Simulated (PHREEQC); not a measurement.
Predominance of Ag at 25 °C: total Ag 1e-05 mol/kgw, C(4) 0.00052, in an inert sodium salt; pH is set by adding NaOH or an inert acid, and the ionic strength runs from 0.0026 to 0.14 mol/kgw over the map. No CO2 enters from the air. The second axis is pe, inside the stability field of water, with full redox equilibrium; C(-4) is shut off. The run lets Ag2O, Ag2CO3, AgMetal precipitate or redissolve, and no other solid.  Each point names the form that holds most of the Ag.

All values are PHREEQC results (ion-association model, wateq4f.dat), not measurements.

**Question.** Which form predominates at each of these points? (1) pH 4, pe 1 (Eh 0.06 V); (2) pH 3, pe 13 (Eh 0.77 V); (3) pH 11, pe -2 (Eh -0.12 V); (4) pH 5, pe 14 (Eh 0.83 V).

**Answer.** (1) AgMetal (solid); (2) Ag+; (3) AgMetal (solid); (4) Ag+.

Phases and species missing from the database can't appear, and slow reactions may keep a real system off this map.
